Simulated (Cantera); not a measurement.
An isothermal, constant-pressure homogeneous reactor starts with C2H6 : O2 : N2 = 0.011 : 0.0068 : 1 (molar parts), equivalence ratio 5.7, at 1600 K and 1.38 atm.

Detailed kinetics in Cantera: GRI-Mech 3.0 (53 species, 325 reactions). GRI-Mech 3.0 stops at C3 and has no aromatics, soot or wall deposition, so with more carbon than oxygen in the feed, carbon stays in small species such as C2H2 where larger ones or solid carbon would form.

x: mole fraction; the columns are a selection and need not sum to one.

| t (s) | x C2H6 | x O2 | x HO2 | x CH2 | x CO | x CO2 |
|---|---|---|---|---|---|---|
| 2.00e-5 | 0.00944 | 0.00662 | 3.14e-6 | 1.66e-6 | ? | 3.00e-6 |
| 6.07e-5 | 0.00536 | 0.00617 | 4.07e-6 | 2.95e-6 | ? | 2.86e-5 |
| 0.000184 | 0.000553 | 0.00435 | 3.18e-6 | 4.73e-6 | ? | 0.000127 |
| 0.000558 | 4.06e-5 | 0.00182 | 5.15e-7 | 2.26e-6 | ? | 0.000305 |
| 0.00169 | 1.42e-5 | 0.000664 | 1.20e-7 | 4.94e-7 | 0.00586 | 0.000387 |
| 0.00514 | 4.33e-6 | 0.000211 | 2.95e-8 | 9.20e-8 | 0.00627 | 0.000422 |
| 0.0156 | 1.22e-6 | 5.17e-5 | 5.48e-9 | 1.71e-8 | 0.00641 | 0.000447 |
| 0.0473 | 5.70e-7 | 5.20e-6 | 4.70e-10 | 5.41e-9 | 0.00645 | 0.000477 |
| 0.143 | 4.30e-7 | 1.43e-8 | 1.30e-12 | 4.16e-9 | 0.00646 | 0.000533 |
| 0.435 | 2.80e-7 | <1e-12 | <1e-12 | 3.49e-9 | 0.00657 | 0.000608 |
| 1.32 | 1.50e-7 | <1e-12 | <1e-12 | 2.65e-9 | 0.00709 | 0.000603 |
| 4.00 | 8.48e-8 | <1e-12 | <1e-12 | 1.84e-9 | ? | 0.000499 |

Complete the blanks.


- 2.00e-5, x CO: 9.81e-6
- 6.07e-5, x CO: 0.000216
- 0.000184, x CO: 0.00188
- 0.000558, x CO: 0.00472
- 4.00, x CO: 0.00837
